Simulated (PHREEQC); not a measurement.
PHREEQC input (Pitzer model, pitzer.dat):

```
SOLUTION 1
  temp 15
  units mol/kgw
  pH 7 charge
  Cl 9.75
  Mg 4.4
  S(6) 0.43
  K 0.86
  Li 0.95
END
```

Output (species under 1e-08 mol/kgw left out):

```
Initial solution 1.

-----------------------------Solution composition------------------------------

	Elements           Molality       Moles

	Cl                9.750e+00   9.750e+00
	K                 8.600e-01   8.600e-01
	Li                9.500e-01   9.500e-01
	Mg                4.400e+00   4.400e+00
	S(6)              4.300e-01   4.300e-01

----------------------------Description of solution----------------------------

                                       pH  =   3.614      Charge balance
                                       pe  =   4.000
    Specific Conductance (µS/cm,  15°C)  = 112271
                        Density (g/cm³)  =   1.30660
                               Volume (L)  =   1.17415
                        Activity of water  =   0.425
                 Ionic strength (mol/kgw)  =   1.544e+01
                       Mass of water (kg)  =   1.000e+00
                 Total alkalinity (eq/kg)  =   2.378e-15
                       Temperature (°C)  =  15.00
                  Electrical balance (eq)  =   9.092e-13
 Percent error, 100*(Cat-|An|)/(Cat+|An|)  =   0.00
                               Iterations  =  22
                         Gamma iterations  =   9
                      Osmotic coefficient  =   2.89452
                         Density of water  =   0.99910
                                  Total H  = 1.110124e+02
                                  Total O  = 5.722622e+01

----------------------------Distribution of species----------------------------

                                                    MacInnes  MacInnes
                                MacInnes       Log       Log       Log    mole V
   Species          Molality    Activity  Molality  Activity     Gamma  cm³/mol

   H+              1.120e-06   2.432e-04    -5.951    -3.614     2.337      0.00
   H2O             5.551e+01   4.254e-01     1.744    -0.371     0.000     18.03
Cl            9.750e+00
   Cl-             9.750e+00   9.463e+00     0.989     0.976    -0.013     21.09
K             8.600e-01
   K+              8.600e-01   2.273e+00    -0.066     0.357     0.422     16.85
Li            9.500e-01
   Li+             9.500e-01   1.141e+02    -0.022     2.057     2.080     -0.11
Mg            4.400e+00
   Mg+2            4.400e+00   1.000e+03     0.643     4.254     3.610    -13.84
   MgOH+           4.934e-06   1.974e-05    -5.307    -4.705     0.602     (0)
S(6)          4.300e-01
   SO4-2           4.300e-01   2.699e-04    -0.367    -3.569    -3.202     32.72
   HSO4-           3.815e-06   4.759e-06    -5.418    -5.323     0.096     42.03

------------------------------Saturation indices-------------------------------

  Phase               SI** log IAP   log K(288 K,   1 atm)

  Arcanite         -0.83     -2.86   -2.02  K2SO4
  Bischofite       -0.74      3.98    4.72  MgCl2:6H2O
  Brucite          -6.94    -17.95  -11.00  Mg(OH)2
  Carnallite        0.94      5.31    4.37  KMgCl3:6H2O
  Epsomite          0.01     -1.91   -1.93  MgSO4:7H2O
  H2O(g)           -2.14     -0.37    1.77  H2O
  Hexahydrite      -0.00     -1.54   -1.54  MgSO4:6H2O
  Kainite           1.10      0.90   -0.19  KMgClSO4:3H2O
  Kieserite         0.42      0.31   -0.11  MgSO4:H2O
  Leonhardite       0.09     -0.80   -0.89  MgSO4:4H2O
  Leonite           0.32     -3.66   -3.98  K2Mg(SO4)2:4H2O
  MgCl2_2H2O       -9.96      5.46   15.42  MgCl2:2H2O
  MgCl2_4H2O       -2.46      4.72    7.18  MgCl2:4H2O
  Misenite        -33.01    -43.81  -10.81  K8H6(SO4)7
  Pentahydrite      0.11     -1.17   -1.28  MgSO4:5H2O
  Schoenite        -0.07     -4.40   -4.33  K2Mg(SO4)2:6H2O
  Sylvite           0.55      1.33    0.78  KCl

**For a gas, SI = log10(fugacity). Fugacity = pressure * phi / 1 atm.
  For ideal gases, phi = 1.
```

This is a speciation only: nothing precipitates in the calculation. The solution is supersaturated, for example in Sylvite, Kieserite, so a real one may precipitate; this is no full list. Rows of some solids may be left out of the saturation table. The pe isn't typed and stays at its default of 4, so the indices of metals, sulfur and redox gases mean little. Solids whose constants lack an enthalpy keep their 25 °C log K in the table.
